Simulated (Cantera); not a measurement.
What does this Cantera script print?

```python
import numpy as np
import cantera as ct

gas = ct.Solution("gri30.yaml")
gas.TPX = 1025, 73000, {'C2H4': 1, 'O2': 2, 'N2': 7.52}
reactor = ct.IdealGasConstPressureReactor(gas, energy="on", clone=False)
net = ct.ReactorNet([reactor])
net.rtol, net.atol = 1e-08, 1e-16
show = ['C2H4', 'O2', 'H', 'C2H', 'CO2', 'CH4', 'C2H2']
times = np.geomspace(2e-06, 1, 13)

steps = ct.SolutionArray(gas, extra=["t"])
rows = []
print(f"{'t/s':>10s}{'T/K':>9s}{'P/Pa':>11s}" + "".join(f"{s:>11s}" for s in show))
for t in times:
    while net.time < t:
        t_next = net.step()
        steps.append(gas.state, t=t_next)
    rows.append([np.interp(t, steps.t, y) for y in (steps.T, steps.P, *steps(*show).X.T)])
    print(f"{t:10.3e}{rows[-1][0]:9.1f}{rows[-1][1]:11.4g}" + "".join(f"{x:11.3e}" for x in rows[-1][2:]))
rate = np.gradient(steps.T, steps.t)
print("integrator steps:", len(steps.t))
if steps.T.max() > steps.T[0] + 200:
    print(f"time of steepest temperature rise: {steps.t[rate.argmax()]:.4e} s")
gas.TPX = 1025, 73000, {'C2H4': 1, 'O2': 2, 'N2': 7.52}
gas.equilibrate("HP")
print(f"equilibrium (HP): T = {gas.T:.1f} K  " + "  ".join(f"{s} {gas[s].X[0]:.3e}" for s in show))
```

Output:

```
       t/s      T/K       P/Pa       C2H4         O2          H        C2H        CO2        CH4       C2H2
 2.000e-06   1025.0    7.3e+04  9.506e-02  1.901e-01  1.434e-16  1.392e-30  1.696e-25  2.997e-19  5.928e-12
 5.970e-06   1025.0    7.3e+04  9.506e-02  1.901e-01  2.685e-16  1.416e-29  1.541e-24  2.755e-18  1.769e-11
 1.782e-05   1025.0    7.3e+04  9.506e-02  1.901e-01  4.170e-16  7.835e-29  1.755e-23  2.805e-17  5.281e-11
 5.318e-05   1025.0    7.3e+04  9.506e-02  1.901e-01  4.991e-16  3.180e-28  2.249e-22  3.100e-16  1.576e-10
 1.587e-04   1025.0    7.3e+04  9.506e-02  1.901e-01  5.602e-16  1.136e-27  2.691e-21  3.199e-15  4.705e-10
 4.738e-04   1025.0    7.3e+04  9.506e-02  1.901e-01  7.429e-16  4.863e-27  3.030e-20  2.863e-14  1.404e-09
 1.414e-03   1025.0    7.3e+04  9.506e-02  1.901e-01  1.178e-15  2.476e-26  3.860e-19  2.295e-13  4.192e-09
 4.221e-03   1025.0    7.3e+04  9.506e-02  1.901e-01  2.094e-15  1.332e-25  5.714e-18  1.561e-12  1.251e-08
 1.260e-02   1025.0    7.3e+04  9.506e-02  1.901e-01  5.205e-15  9.382e-25  9.286e-17  9.984e-12  3.734e-08
 3.761e-02   1025.0    7.3e+04  9.506e-02  1.901e-01  5.213e-14  2.686e-23  2.773e-15  1.490e-10  1.115e-07
 1.122e-01   1025.0    7.3e+04  9.506e-02  1.901e-01  1.501e-10  3.354e-19  4.031e-11  2.320e-07  3.513e-07
 3.350e-01   2629.8    7.3e+04  6.216e-21  9.268e-04  1.119e-02  8.238e-18  4.592e-02  1.194e-13  3.803e-16
 1.000e+00   2629.8    7.3e+04  6.216e-21  9.268e-04  1.119e-02  8.238e-18  4.592e-02  1.194e-13  3.803e-16
integrator steps: 1902
time of steepest temperature rise: 1.2363e-01 s
equilibrium (HP): T = 2629.8 K  C2H4 6.631e-21  O2 9.268e-04  H 1.119e-02  C2H 8.755e-18  CO2 4.592e-02  CH4 1.406e-13  C2H2 4.043e-16
```

Model: GRI-Mech 3.0 (53 species, 325 reactions), integrated in Cantera. GRI-Mech 3.0 was tuned for natural gas; its chemistry of ethylene as a main component is partial and can be far from experiment.
